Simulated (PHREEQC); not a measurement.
PHREEQC input (ion-association model, phreeqc.dat):

```
SOLUTION 1
  temp 25
  pressure 50
  units mol/kgw
  pH 7 charge
  N(5) 0.0116
  K 0.0052
  S(6) 0.0077
  Cu(2) 0.0077
END
```

Output (species under 1e-08 mol/kgw left out):

```
Initial solution 1.

-----------------------------Solution composition------------------------------

	Elements           Molality       Moles

	Cu(2)             7.700e-03   7.700e-03
	K                 5.200e-03   5.200e-03
	N(5)              1.160e-02   1.160e-02
	S(6)              7.700e-03   7.700e-03

----------------------------Description of solution----------------------------

                                       pH  =   2.347      Charge balance
                                       pe  =   4.000
    Specific Conductance (µS/cm,  25°C)  = 3883
                        Density (g/cm³)  =   1.00102
                               Volume (L)  =   1.00113
                        Activity of water  =   0.999
                 Ionic strength (mol/kgw)  =   3.351e-02
                       Mass of water (kg)  =   1.000e+00
                 Total alkalinity (eq/kg)  =  -6.400e-03
                       Temperature (°C)  =  25.00
                           Pressure (atm)  = 50.00
                  Electrical balance (eq)  =   4.844e-14
 Percent error, 100*(Cat-|An|)/(Cat+|An|)  =   0.00
                               Iterations  =   9
                                  Total H  = 1.110188e+02
                                  Total O  = 5.557182e+01

----------------------------Distribution of species----------------------------

                                               Log       Log       Log    mole V
   Species          Molality    Activity  Molality  Activity     Gamma  cm³/mol

   H+              5.175e-03   4.503e-03    -2.286    -2.347    -0.060      0.00
   H2O             5.551e+01   9.994e-01     1.744    -0.000     0.000     18.03
Cu(2)         7.700e-03
   Cu+2            6.133e-03   3.265e-03    -2.212    -2.486    -0.274    -25.74
   CuSO4           1.567e-03   1.579e-03    -2.805    -2.802     0.003     13.09
K             5.200e-03
   K+              5.114e-03   4.288e-03    -2.291    -2.368    -0.076      9.30
   KSO4-           8.631e-05   7.341e-05    -4.064    -4.134    -0.070     34.15
N(5)          1.160e-02
   NO3-            1.160e-02   9.673e-03    -1.936    -2.014    -0.079     29.57
S(6)          7.700e-03
   SO4-2           4.822e-03   2.485e-03    -2.317    -2.605    -0.288     14.85
   CuSO4           1.567e-03   1.579e-03    -2.805    -2.802     0.003     13.09
   HSO4-           1.225e-03   1.034e-03    -2.912    -2.985    -0.074     40.31
   KSO4-           8.631e-05   7.341e-05    -4.064    -4.134    -0.070     34.15

------------------------------Saturation indices-------------------------------

  Phase               SI** log IAP   log K(298 K,  50 atm)

  H2(g)           -12.74    -15.87   -3.13  H2
  H2O(g)           -1.49     -0.00    1.49  H2O
  O2(g)           -57.77    -60.69   -2.92  O2

**For a gas, SI = log10(fugacity). Fugacity = pressure * phi / 1 atm.
  For ideal gases, phi = 1.
```

Precipitation was switched off in this run. Under pressure, the constants of complexes without a molar volume in the database are unreliable. Rows of some solids may be left out of the saturation table. The pe isn't typed and stays at its default of 4, so the indices of metals, sulfur and redox gases mean little. Solids without a molar volume get a wrong pressure term in the table.
